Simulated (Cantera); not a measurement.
Input: 1 mol Si, 0.83 mol CO₂, a varied amount of N₂, at 6.60 bar.

Method: chemical equilibrium by Gibbs-energy minimisation in Cantera with the NASA 1993 tables (ideal gas, pure condensed phases). Candidate condensed phases: C, Si, SiC, SiO₂, Si₂N₂O, Si₃N₄; 34 gas species. N₂ is the only nitrogen source here; it is nearly inert below about 1500 K, so the nitride shown seldom forms there in practice. Mutual solubility and eutectic melting of coexisting phases are not modelled. The tables hold silica as quartz up to 1696 K and as liquid above; real silica turns to tridymite and cristobalite and melts near 1996 K. The numbers say what is thermodynamically allowed, not how fast it happens.

Stable condensed phases, one row left out:

```
T in K \ n(N₂) in mol
         5.3 7.9  12  18  27  41  62  93 140
   1498    A   B   B   B   B   B   B   B   B
   1448    A   A   B   B   B   B   B   B   B
   1398    A   A   A   B   B   B   B   B   B
   1348    A   A   A   A   A   B   B   B   B
   1298    A   A   A   A   A   A   B   B   B
   1248    A   A   A   A   A   A   A   A   B
   1148    A   A   A   A   A   A   A   A   A
   1098    A   A   A   A   A   A   A   A   A
```

A: C + SiO₂ + Si₂N₂O; B: SiO₂ + Si₂N₂O.

**Question.** Give the row for 1198 K.

**Answer.** 5.3: C + SiO₂ + Si₂N₂O; 7.9: C + SiO₂ + Si₂N₂O; 12: C + SiO₂ + Si₂N₂O; 18: C + SiO₂ + Si₂N₂O; 27: C + SiO₂ + Si₂N₂O; 41: C + SiO₂ + Si₂N₂O; 62: C + SiO₂ + Si₂N₂O; 93: C + SiO₂ + Si₂N₂O; 140: C + SiO₂ + Si₂N₂O.
